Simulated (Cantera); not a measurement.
Source: NASA polynomial tables (part measured, part estimated), evaluated in Cantera. Values are per mole of reaction as written; species without (g) are pure solids or liquids, kept so even where they would boil at 1 bar. TiC: taken at fixed stoichiometry.

CCl4(g) + 4 TiCl3(g) → C + 4 TiCl4(g)

```csv
T (K),ΔH° (kJ),ΔS° (J/K),ΔG° (kJ),log10 K
300,-799.6,-152.1,-753.9,131.27
373,…,…,…,…
398,-798.4,-148.7,-739.2,97.02
423,-798.2,-148.2,-735.5,90.82
448,…,…,…,…
473,-798.0,-147.7,-728.1,80.41
498,…,…,…,…
523,-797.8,-147.3,-720.7,71.98
548,…,…,…,…
```

Task: Some entries are withheld; supply them.

Result: 
- 373, ΔH° (kJ): -798.6
- 373, ΔS° (J/K): -149.2
- 373, ΔG° (kJ): -742.9
- 373, log10 K: 104.04
- 448, ΔH° (kJ): -798.1
- 448, ΔS° (J/K): -147.9
- 448, ΔG° (kJ): -731.8
- 448, log10 K: 85.32
- 498, ΔH° (kJ): -797.9
- 498, ΔS° (J/K): -147.5
- 498, ΔG° (kJ): -724.4
- 498, log10 K: 75.98
- 548, ΔH° (kJ): -797.8
- 548, ΔS° (J/K): -147.2
- 548, ΔG° (kJ): -717.1
- 548, log10 K: 68.35
